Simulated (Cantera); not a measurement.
What does this Cantera script print?

```python
import numpy as np
import cantera as ct

gas_names = [...]  # 148 gases of nasa_gas.yaml made of Al, C, H, N, O
cond_names = """
    AL(cr) AL(L) ALN(s) AL2O3(a) AL2O3(L) C(gr) C6H6(L) C7H8(L) C8H18(L),n-octa H2O(s) H2O(L)
""".split()


# ... load() reads the species with a 1 bar reference pressure and builds the phases ...
atoms = {
    'Al(CH3)3': {'AL': 1, 'C': 3, 'H': 9},
    'N2O': {'N': 2, 'O': 1},
    'N2': {'N': 2},
}
top_T = {'ALN(s)': 2750, 'C(gr)': 4500}  # K; cautious upper limits of use, not melting points


# ... equilibrate(T, P, feed) seeds the gas with the atoms and calls Mixture.equilibrate('TP', solver="vcs", rtol=1e-11, max_steps=5000) ...
results = []
feed = {'Al(CH3)3': 1, 'N2O': 0.89, 'N2': 76}  # mol
for P in [10, 25, 63, 160, 400, 1000, 2500, 6300, 16000, 40000, 100000]:
    for T in [1048, 1123, 1198, 1273, 1348, 1423, 1498, 1573, 1648]:
        mix = equilibrate(T, P, feed)
        results.append((T, P, feed, dict(zip(mix.species_names, mix.species_moles))))

for T, P, feed, n in results:
    print(f"{T:7g} {P:10.4g}  " + (" + ".join(c for c in cond_names if n.get(c, 0) > 1e-12) or "gas only"))
```

It prints:

```
   1048         10  ALN(s) + AL2O3(a) + C(gr)
   1123         10  ALN(s) + C(gr)
   1198         10  ALN(s) + C(gr)
   1273         10  ALN(s) + C(gr)
   1348         10  ALN(s) + C(gr)
   1423         10  ALN(s) + C(gr)
   1498         10  ALN(s) + C(gr)
   1573         10  ALN(s) + C(gr)
   1648         10  ALN(s) + C(gr)
   1048         25  ALN(s) + AL2O3(a) + C(gr)
   1123         25  ALN(s) + AL2O3(a) + C(gr)
   1198         25  ALN(s) + C(gr)
   1273         25  ALN(s) + C(gr)
   1348         25  ALN(s) + C(gr)
   1423         25  ALN(s) + C(gr)
   1498         25  ALN(s) + C(gr)
   1573         25  ALN(s) + C(gr)
   1648         25  ALN(s) + C(gr)
   1048         63  ALN(s) + AL2O3(a) + C(gr)
   1123         63  ALN(s) + AL2O3(a) + C(gr)
   1198         63  ALN(s) + C(gr)
   1273         63  ALN(s) + C(gr)
   1348         63  ALN(s) + C(gr)
   1423         63  ALN(s) + C(gr)
   1498         63  ALN(s) + C(gr)
   1573         63  ALN(s) + C(gr)
   1648         63  ALN(s) + C(gr)
   1048        160  ALN(s) + AL2O3(a) + C(gr)
   1123        160  ALN(s) + AL2O3(a) + C(gr)
   1198        160  ALN(s) + AL2O3(a) + C(gr)
   1273        160  ALN(s) + C(gr)
   1348        160  ALN(s) + C(gr)
   1423        160  ALN(s) + C(gr)
   1498        160  ALN(s) + C(gr)
   1573        160  ALN(s) + C(gr)
   1648        160  ALN(s) + C(gr)
   1048        400  ALN(s) + AL2O3(a) + C(gr)
   1123        400  ALN(s) + AL2O3(a) + C(gr)
   1198        400  ALN(s) + AL2O3(a) + C(gr)
   1273        400  ALN(s) + C(gr)
   1348        400  ALN(s) + C(gr)
   1423        400  ALN(s) + C(gr)
   1498        400  ALN(s) + C(gr)
   1573        400  ALN(s) + C(gr)
   1648        400  ALN(s) + C(gr)
   1048       1000  ALN(s) + AL2O3(a) + C(gr)
   1123       1000  ALN(s) + AL2O3(a) + C(gr)
   1198       1000  ALN(s) + AL2O3(a) + C(gr)
   1273       1000  ALN(s) + C(gr)
   1348       1000  ALN(s) + C(gr)
   1423       1000  ALN(s) + C(gr)
   1498       1000  ALN(s) + C(gr)
   1573       1000  ALN(s) + C(gr)
   1648       1000  ALN(s) + C(gr)
   1048       2500  ALN(s) + AL2O3(a) + C(gr)
   1123       2500  ALN(s) + AL2O3(a) + C(gr)
   1198       2500  ALN(s) + AL2O3(a) + C(gr)
   1273       2500  ALN(s) + AL2O3(a) + C(gr)
   1348       2500  ALN(s) + C(gr)
   1423       2500  ALN(s) + C(gr)
   1498       2500  ALN(s) + C(gr)
   1573       2500  ALN(s) + C(gr)
   1648       2500  ALN(s) + C(gr)
   1048       6300  ALN(s) + AL2O3(a) + C(gr)
   1123       6300  ALN(s) + AL2O3(a) + C(gr)
   1198       6300  ALN(s) + AL2O3(a) + C(gr)
   1273       6300  ALN(s) + AL2O3(a) + C(gr)
   1348       6300  ALN(s) + C(gr)
   1423       6300  ALN(s) + C(gr)
   1498       6300  ALN(s) + C(gr)
   1573       6300  ALN(s) + C(gr)
   1648       6300  ALN(s) + C(gr)
   1048    1.6e+04  ALN(s) + AL2O3(a) + C(gr)
   1123    1.6e+04  ALN(s) + AL2O3(a) + C(gr)
   1198    1.6e+04  ALN(s) + AL2O3(a) + C(gr)
   1273    1.6e+04  ALN(s) + AL2O3(a) + C(gr)
   1348    1.6e+04  ALN(s) + AL2O3(a) + C(gr)
   1423    1.6e+04  ALN(s) + C(gr)
   1498    1.6e+04  ALN(s) + C(gr)
   1573    1.6e+04  ALN(s) + C(gr)
   1648    1.6e+04  ALN(s) + C(gr)
   1048      4e+04  ALN(s) + AL2O3(a) + C(gr)
   1123      4e+04  ALN(s) + AL2O3(a) + C(gr)
   1198      4e+04  ALN(s) + AL2O3(a) + C(gr)
   1273      4e+04  ALN(s) + AL2O3(a) + C(gr)
   1348      4e+04  ALN(s) + AL2O3(a) + C(gr)
   1423      4e+04  ALN(s) + AL2O3(a) + C(gr)
   1498      4e+04  ALN(s) + C(gr)
   1573      4e+04  ALN(s) + C(gr)
   1648      4e+04  ALN(s) + C(gr)
   1048      1e+05  ALN(s) + AL2O3(a) + C(gr)
   1123      1e+05  ALN(s) + AL2O3(a) + C(gr)
   1198      1e+05  ALN(s) + AL2O3(a) + C(gr)
   1273      1e+05  ALN(s) + AL2O3(a) + C(gr)
   1348      1e+05  ALN(s) + AL2O3(a) + C(gr)
   1423      1e+05  ALN(s) + AL2O3(a) + C(gr)
   1498      1e+05  ALN(s) + C(gr)
   1573      1e+05  ALN(s) + C(gr)
   1648      1e+05  ALN(s) + C(gr)
```

Method: chemical equilibrium by Gibbs-energy minimisation in Cantera with the NASA 1993 tables (ideal gas, pure condensed phases). The feed counts by its element totals alone. Mutual solubility and eutectic melting of coexisting phases are not modelled.
